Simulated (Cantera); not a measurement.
Predominance diagram of B at 925 K against the partial pressures of O2 and N2 (log10, bar). Standard-state values (1 bar) from the NASA 1993 polynomials, evaluated with Cantera. Candidates: B(s), BN(s), B2O3(l). Only these pure phases compete in this equilibrium. 

Q: Which phase is stable at these pairs, and which metal-bearing vapour leads over it? (0, -12.7); (-12.9, -3.2); (-30, -12.7); (-28.6, -4.8); (-5.7, -7.9); (-30, 0); (-22.9, -9.5)

A: 
| log p(O2) | log p(N2) | phase | chief vapour | log p (bar) |
|---|---|---|---|---|
| 0 | -12.7 | B2O3(l) | BO2 | -12.1 |
| -12.9 | -3.2 | B2O3(l) | B2O3 | -13.2 |
| -30 | -12.7 | B2O3(l) | B2O3 | -13.2 |
| -28.6 | -4.8 | B2O3(l) | B2O3 | -13.2 |
| -5.7 | -7.9 | B2O3(l) | B2O3 | -13.2 |
| -30 | 0 | BN(s) | B2O3 | -18.8 |
| -22.9 | -9.5 | B2O3(l) | B2O3 | -13.2 |
